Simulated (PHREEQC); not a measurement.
Make-up at 20 °C: 2.2 mmol/kgw NaHCO3, 1.7 mmol/kgw Na2HPO4 and 5.4 mmol/kgw KCl. Closed to the air; pH follows from the charge balance.

Computed with PHREEQC (ion-association model, phreeqc.dat).

```csv
quantity,before,after
pH,8.62,8.13
ionic strength (mol/kgw),0.0126,0.0124
HPO4-2 (mol/kgw),0.00163,0.00155
CO3-2 (mol/kgw),5.15e-5,1.68e-5
H2PO4- (mol/kgw),4.68e-5,0.000137
NaHPO4- (mol/kgw),1.14e-5,4.26e-6
SI of Sylvite (KCl),-5.51,-5.51
SI of Halite (NaCl),-6.19,-6.59
```

Task: Which change was made?
A. Na2HPO4 replaced by (NH4)2HPO4 at the same molality
B. NaHCO3 from 0.0022 to 0.0044 mol/kgw
C. diluted 5-fold with water
D. temperature from 20 to 45 °C
E. Na2HPO4 from 0.0017 to 0.00017 mol/kgw

Result: A, Na2HPO4 replaced by (NH4)2HPO4 at the same molality

No solid was allowed to form.
